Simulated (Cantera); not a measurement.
Cantera with NASA thermochemical tables; ideal gases at 1 bar, condensed phases pure. Values are per mole of reaction as written; species without (g) are pure solids or liquids, kept so even where they would boil at 1 bar.

HgO + N2(g) = Hg + N2O(g)

```json
[
 {"T (K)": "448", "ΔH° (kJ)": "171.3", "ΔS° (J/K)": "31.2", "ΔG° (kJ)": "157.3", "log10 K": "-18.34"},
 {"T (K)": "498", "ΔH° (kJ)": "…", "ΔS° (J/K)": "…", "ΔG° (kJ)": "…", "log10 K": "…"},
 {"T (K)": "548", "ΔH° (kJ)": "170.5", "ΔS° (J/K)": "29.6", "ΔG° (kJ)": "154.3", "log10 K": "-14.71"},
 {"T (K)": "598", "ΔH° (kJ)": "170.1", "ΔS° (J/K)": "28.9", "ΔG° (kJ)": "152.8", "log10 K": "-13.35"},
 {"T (K)": "648", "ΔH° (kJ)": "…", "ΔS° (J/K)": "…", "ΔG° (kJ)": "…", "log10 K": "…"},
 {"T (K)": "698", "ΔH° (kJ)": "169.2", "ΔS° (J/K)": "27.5", "ΔG° (kJ)": "150.0", "log10 K": "-11.22"}
]
```

Q: Some entries are withheld; supply them.

A: 
- 498, ΔH° (kJ): 170.9
- 498, ΔS° (J/K): 30.4
- 498, ΔG° (kJ): 155.8
- 498, log10 K: -16.34
- 648, ΔH° (kJ): 169.6
- 648, ΔS° (J/K): 28.2
- 648, ΔG° (kJ): 151.4
- 648, log10 K: -12.20
